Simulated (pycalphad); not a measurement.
All values are pycalphad results on the COST 507 light-alloy database (1999) (1 atm), not direct measurements. These are 1990s assessments: newer ones move some temperatures and phases. Not assessed as a whole: an extrapolation from subsystems, which can miss ternary compounds. Phase fractions are per mole of atoms.

**Question.** Give the equilibrium state of Ti-15.41Fe-6.404Si-2.4Mn (wt.%) at 577 °C.

**Answer.** SITI3, fraction 0.420, with no Fe, 16.4 Si, no Mn wt.%; BCC_A2, fraction 0.413, with 12.8 Fe, 0.27 Si, 5.6 Mn wt.%; FETI, fraction 0.166, with 53.8 Fe, no Si, no Mn wt.%.

**Question.** Give the equilibrium state of Ti-15.41Fe-6.404Si-2.4Mn (wt.%) at 1027 °C.

**Answer.** BCC_A2, fraction 0.769, with 19.2 Fe, 1.6 Si, 3.0 Mn wt.%; SI3TI5, fraction 0.231, with no Fe, 25.6 Si, no Mn wt.%.

Database names, with the compositions (at.%) that they take in these runs: SI3TI5: Ti 63 Si 37; FETI: Ti 50 Fe 50; SITI3: Ti 75 Si 25. BCC_A2 is bcc. An entry "none" or "no" means that the model of the phase leaves that element out.
